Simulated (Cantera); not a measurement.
A perfectly stirred reactor is fed with 6.18 % C2H6, 19.7 % O2, 74.2 % N2, equivalence ratio 1.1, at 1000000 Pa; it is adiabatic with a 650 K inlet, and is followed from long to short residence time, starting on the burning branch (τ in s: 0.13, 0.045, 0.015, 0.005, 0.0017, 0.00056, 0.00019, 6.3e-05, 2.1e-05, 7.1e-06).

Detailed kinetics in Cantera: GRI-Mech 3.0 (53 species, 325 reactions).

### Question
Predict: blow-out, bracketed by the residence times tried; x(C2H6) at τ = 0.130 s; x(O2) at τ = 0.130 s; x(CH2O) at τ = 0.130 s; x(H2O2) at τ = 0.130 s; x(H2O) at τ = 0.130 s; x(C2H6) at τ = 0.560 ms; x(O2) at τ = 0.560 ms; x(CH2O) at τ = 0.560 ms; x(H2O2) at τ = 0.560 ms; x(H2O) at τ = 0.560 ms.

### Answer
* **blow-out, bracketed by the residence times tried**: burning at 21.0 µs, out at 7.10 µs
* **x(C2H6) at τ = 0.130 s**: 1.55e-8
* **x(O2) at τ = 0.130 s**: 0.000963
* **x(CH2O) at τ = 0.130 s**: 6.25e-8
* **x(H2O2) at τ = 0.130 s**: 1.13e-7
* **x(H2O) at τ = 0.130 s**: 0.164
* **x(C2H6) at τ = 0.560 ms**: 3.16e-6
* **x(O2) at τ = 0.560 ms**: 0.00367
* **x(CH2O) at τ = 0.560 ms**: 6.23e-6
* **x(H2O2) at τ = 0.560 ms**: 3.06e-7
* **x(H2O) at τ = 0.560 ms**: 0.160
